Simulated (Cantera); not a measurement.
Source: NASA polynomial tables (part measured, part estimated), evaluated in Cantera. Values are per mole of reaction as written; species without (g) are pure solids or liquids, kept so even where they would boil at 1 bar.

6 Si₂N₂O → 3 Si₃N₄ + 2 O₃(g) + 3 Si

```json
[
 {"T (K)": "1323", "ΔH° (kJ)": "…", "ΔS° (J/K)": "…", "ΔG° (kJ)": "…", "log10 K": "…", "condensed phases": "Si₂N₂O(s), Si₃N₄(s), Si(s)"},
 {"T (K)": "1373", "ΔH° (kJ)": "3680.1", "ΔS° (J/K)": "521.9", "ΔG° (kJ)": "2963.5", "log10 K": "-112.74", "condensed phases": "Si₂N₂O(s), Si₃N₄(s), Si(s)"},
 {"T (K)": "1423", "ΔH° (kJ)": "…", "ΔS° (J/K)": "…", "ΔG° (kJ)": "…", "log10 K": "…", "condensed phases": "Si₂N₂O(s), Si₃N₄(s), Si(s)"},
 {"T (K)": "1473", "ΔH° (kJ)": "3677.4", "ΔS° (J/K)": "520.0", "ΔG° (kJ)": "2911.4", "log10 K": "-103.24", "condensed phases": "Si₂N₂O(s), Si₃N₄(s), Si(s)"},
 {"T (K)": "1523", "ΔH° (kJ)": "…", "ΔS° (J/K)": "…", "ΔG° (kJ)": "…", "log10 K": "…", "condensed phases": "Si₂N₂O(s), Si₃N₄(s), Si(s)"},
 {"T (K)": "1573", "ΔH° (kJ)": "3674.9", "ΔS° (J/K)": "518.4", "ΔG° (kJ)": "2859.5", "log10 K": "-94.95", "condensed phases": "Si₂N₂O(s), Si₃N₄(s), Si(s)"},
 {"T (K)": "1623", "ΔH° (kJ)": "3673.7", "ΔS° (J/K)": "517.6", "ΔG° (kJ)": "2833.6", "log10 K": "-91.20", "condensed phases": "Si₂N₂O(s), Si₃N₄(s), Si(s)"},
 {"T (K)": "1673", "ΔH° (kJ)": "3672.6", "ΔS° (J/K)": "516.9", "ΔG° (kJ)": "2807.8", "log10 K": "-87.66", "condensed phases": "Si₂N₂O(s), Si₃N₄(s), Si(s)"},
 {"T (K)": "1723", "ΔH° (kJ)": "3821.9", "ΔS° (J/K)": "605.3", "ΔG° (kJ)": "2779.0", "log10 K": "-84.25", "condensed phases": "Si₂N₂O(s), Si₃N₄(s), Si(l)"},
 {"T (K)": "1773", "ΔH° (kJ)": "3820.4", "ΔS° (J/K)": "604.4", "ΔG° (kJ)": "2748.8", "log10 K": "-80.98", "condensed phases": "Si₂N₂O(s), Si₃N₄(s), Si(l)"}
]
```

What belongs in the gaps?


- 1323, ΔH° (kJ): 3681.6
- 1323, ΔS° (J/K): 523.0
- 1323, ΔG° (kJ): 2989.7
- 1323, log10 K: -118.03
- 1423, ΔH° (kJ): 3678.7
- 1423, ΔS° (J/K): 520.9
- 1423, ΔG° (kJ): 2937.5
- 1423, log10 K: -107.82
- 1523, ΔH° (kJ): 3676.1
- 1523, ΔS° (J/K): 519.1
- 1523, ΔG° (kJ): 2885.5
- 1523, log10 K: -98.96
